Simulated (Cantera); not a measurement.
Source: NASA polynomial tables (part measured, part estimated), evaluated in Cantera. Values are per mole of reaction as written; species without (g) are pure solids or liquids, kept so even where they would boil at 1 bar.

2 KOH = 2 O(g) + H₂(g) + 2 K(g)

```
T (K)  ΔH° (kJ)  ΔS° (J/K)  ΔG° (kJ)  log10 K  condensed phases
-----  --------  ---------  --------  -------  ----------------
573      1503.6      569.8    1177.1  -107.30            KOH(s)
623           …          …         …        …            KOH(s)
673      1499.2      562.7    1120.5   -86.97            KOH(s)
723           …          …         …        …            KOH(l)
773           …          …         …        …            KOH(l)
823      1474.1      526.8    1040.6   -66.04            KOH(l)
873      1471.4      523.6    1014.3   -60.69            KOH(l)
923      1468.8      520.7     988.2   -55.92            KOH(l)
973      1466.2      517.9     962.2   -51.66            KOH(l)
1023          …          …         …        …            KOH(l)
```

What belongs in the gaps?


- 623, ΔH° (kJ): 1501.4
- 623, ΔS° (J/K): 566.1
- 623, ΔG° (kJ): 1148.7
- 623, log10 K: -96.31
- 723, ΔH° (kJ): 1479.4
- 723, ΔS° (J/K): 533.6
- 723, ΔG° (kJ): 1093.6
- 723, log10 K: -79.01
- 773, ΔH° (kJ): 1476.7
- 773, ΔS° (J/K): 530.1
- 773, ΔG° (kJ): 1067.0
- 773, log10 K: -72.10
- 1023, ΔH° (kJ): 1463.5
- 1023, ΔS° (J/K): 515.3
- 1023, ΔG° (kJ): 936.4
- 1023, log10 K: -47.81
